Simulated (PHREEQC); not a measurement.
0.22 mol of Quartz (SiO2) reacts with 1 kg of water at 40 °C by the database's rate law, with 13 m² per mol, salt factor 1. Oxygen is held at 0.21 atm. The system is closed to CO2. Nothing may precipitate in this run.

Base run: PHREEQC, ion-association model, phreeqc.dat. Each further column changes one thing. The table gives dissolved Si (mol/kgw).

```json
[
 {"time (s)": "6000", "base": "1.98e-9", "surface area ten times larger": "1.98e-8", "temperature from 40 to 55 °C": "9.63e-9"},
 {"time (s)": "9510", "base": "3.15e-9", "surface area ten times larger": "3.14e-8", "temperature from 40 to 55 °C": "1.53e-8"},
 {"time (s)": "15100", "base": "4.99e-9", "surface area ten times larger": "4.99e-8", "temperature from 40 to 55 °C": "2.42e-8"},
 {"time (s)": "23900", "base": "7.90e-9", "surface area ten times larger": "7.90e-8", "temperature from 40 to 55 °C": "3.84e-8"},
 {"time (s)": "60000", "base": "1.98e-8", "surface area ten times larger": "1.98e-7", "temperature from 40 to 55 °C": "9.63e-8"},
 {"time (s)": "95100", "base": "3.14e-8", "surface area ten times larger": "3.14e-7", "temperature from 40 to 55 °C": "1.53e-7"},
 {"time (s)": "151000", "base": "4.99e-8", "surface area ten times larger": "4.98e-7", "temperature from 40 to 55 °C": "2.42e-7"},
 {"time (s)": "239000", "base": "7.90e-8", "surface area ten times larger": "7.88e-7", "temperature from 40 to 55 °C": "3.83e-7"},
 {"time (s)": "379000", "base": "1.25e-7", "surface area ten times larger": "1.25e-6", "temperature from 40 to 55 °C": "6.08e-7"},
 {"time (s)": "600000", "base": "1.98e-7", "surface area ten times larger": "1.97e-6", "temperature from 40 to 55 °C": "9.61e-7"},
 {"time (s)": "1510000", "base": "4.98e-7", "surface area ten times larger": "4.92e-6", "temperature from 40 to 55 °C": "2.41e-6"},
 {"time (s)": "2390000", "base": "7.88e-7", "surface area ten times larger": "7.72e-6", "temperature from 40 to 55 °C": "3.81e-6"},
 {"time (s)": "3790000", "base": "1.25e-6", "surface area ten times larger": "1.21e-5", "temperature from 40 to 55 °C": "6.01e-6"},
 {"time (s)": "6000000", "base": "1.97e-6", "surface area ten times larger": "1.87e-5", "temperature from 40 to 55 °C": "9.46e-6"}
]
```

Constants without temperature data keep their 25 °C values here.
